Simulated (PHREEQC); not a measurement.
0.084 g of hydrous ferric oxide (600 m²/g; 0.2 weak and 0.005 strong sites per Fe, Dzombak-Morel constants, diffuse double layer) in 1 kg of water with 0.05 mol/kgw of an inert sodium salt and 2.1e-06 mol SrCl2 and 4.9e-05 mol CdCl2, at 25 °C; the pH is set by adding NaOH or the inert anion's acid. O2 is buffered at 0.21 atm. CO2 from the air is kept out. No solid was allowed to form.

The series has 17 steps of pH, from 4 to 10.

Model: ion-association model, wateq4f.dat, run in PHREEQC.

Q: Near which pH is half of the Cd sorbed, and on which side is more sorbed?

A: Near pH 7.7, with more sorbed at higher pH.

Q: At which pH does the surface charge pass through zero?

A: Near pH 8.7.
